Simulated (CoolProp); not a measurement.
A single-stage vapour-compression cycle with acetone: evaporating at 290.15 K (dew point), condensing at 314.15 K (bubble point), superheat 2 K, subcooling 0 K, compressor efficiency 0.7, no pressure losses. Each further row changes one setting.

The numbers come from the reference Helmholtz-energy equation of state, Lemmon 2006 in CoolProp. It is a short technical equation, of lower accuracy than the large ones.

| case | cooling COP | pressure ratio | discharge temperature (K) | refrigerating effect (kJ/kg) | volumetric capacity (kJ/m³) |
|---|---|---|---|---|---|
| as stated | 7.95 | 2.73 | 339.5 | 493 | 259 |
| evaporating temperature 295.15 K | 10.4 | 2.18 | ? | 499 | ? |
| condensing temperature 309.15 K | 10.2 | ? | 330.3 | 504 | 265 |
| subcooling 5 K | 8.13 | 2.73 | 339.5 | 504 | 265 |
| superheat 12 K | 7.88 | 2.73 | 350.1 | 507 | 256 |
| compressor efficiency 0.6 | 6.82 | 2.73 | ? | 493 | 259 |

Task: Complete the blanks.

Result: 
- evaporating temperature 295.15 K, discharge temperature (K): 334.1
- evaporating temperature 295.15 K, volumetric capacity (kJ/m³): 323
- condensing temperature 309.15 K, pressure ratio: 2.25
- compressor efficiency 0.6, discharge temperature (K): 346.5
